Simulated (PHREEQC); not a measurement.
PHREEQC input (ion-association model, phreeqc.dat):

```
SOLUTION 1
  temp 60
  units mol/kgw
  pH 7 charge
  F 0.0038
  Na 0.0105
  Cl 0.0092
END
```

Output (species under 1e-10 mol/kgw left out):

```
Initial solution 1.

-----------------------------Solution composition------------------------------

	Elements           Molality       Moles

	Cl                9.200e-03   9.200e-03
	F                 3.800e-03   3.800e-03
	Na                1.050e-02   1.050e-02

----------------------------Description of solution----------------------------

                                       pH  =   3.359      Charge balance
                                       pe  =   4.000
    Specific Conductance (µS/cm,  60°C)  = 2631
                        Density (g/cm³)  =   0.98364
                               Volume (L)  =   1.01729
                        Activity of water  =   1.000
                 Ionic strength (mol/kgw)  =   1.097e-02
                       Mass of water (kg)  =   1.000e+00
                 Total alkalinity (eq/kg)  =  -2.500e-03
                       Temperature (°C)  =  60.00
                  Electrical balance (eq)  =   4.061e-18
 Percent error, 100*(Cat-|An|)/(Cat+|An|)  =   0.00
                               Iterations  =   8
                                  Total H  = 1.110149e+02
                                  Total O  = 5.550622e+01

----------------------------Distribution of species----------------------------

                                               Log       Log       Log    mole V
   Species          Molality    Activity  Molality  Activity     Gamma  cm³/mol

   H+              4.832e-04   4.371e-04    -3.316    -3.359    -0.043      0.00
   OH-             2.482e-10   2.208e-10    -9.605    -9.656    -0.051     -3.85
   H2O             5.551e+01   9.996e-01     1.744    -0.000     0.000     18.32
Cl            9.200e-03
   Cl-             9.200e-03   8.189e-03    -2.036    -2.087    -0.051     18.15
F             3.800e-03
   HF              2.001e-03   2.006e-03    -2.699    -2.698     0.001     13.56
   F-              1.759e-03   1.565e-03    -2.755    -2.806    -0.051     -1.70
   HF2-            1.548e-05   1.380e-05    -4.810    -4.860    -0.050     22.70
   NaF             8.414e-06   8.435e-06    -5.075    -5.074     0.001      8.15
Na            1.050e-02
   Na+             1.049e-02   9.369e-03    -1.979    -2.028    -0.049     -0.17
   NaF             8.414e-06   8.435e-06    -5.075    -5.074     0.001      8.15

------------------------------Saturation indices-------------------------------

  Phase               SI** log IAP   log K(333 K,   1 atm)

  H2(g)           -14.87    -18.00   -3.14  H2
  H2O(g)           -0.71     -0.00    0.71  H2O
  Halite           -5.71     -4.12    1.60  NaCl
  O2(g)           -43.20    -46.26   -3.06  O2

**For a gas, SI = log10(fugacity). Fugacity = pressure * phi / 1 atm.
  For ideal gases, phi = 1.
```

Precipitation was switched off in this run. Away from 25 °C the constants follow the database's enthalpies or fits; those with neither stay at their 25 °C values. Rows of some solids may be left out of the saturation table. The pe isn't typed and stays at its default of 4, so the indices of metals, sulfur and redox gases mean little. Solids whose constants lack an enthalpy keep their 25 °C log K in the table.
